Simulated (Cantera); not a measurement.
Source: NASA polynomial tables (part measured, part estimated), evaluated in Cantera. Values are per mole of reaction as written; species without (g) are pure solids or liquids, kept so even where they would boil at 1 bar. FeO: taken at fixed stoichiometry.

a) 2 Ba + O2(g) → 2 BaO
b) 2 Fe + O2(g) → 2 FeO
c) 1.333 B + O2(g) → 0.6667 B2O3
d) 1.333 Ti + O2(g) → 0.6667 Ti2O3
e) Nb + O2(g) → NbO2

Order these by ΔG° at 1698 K, most negative first.

a (-781 kJ), d (-709 kJ), c (-581 kJ), e (-500 kJ), b (-327 kJ)
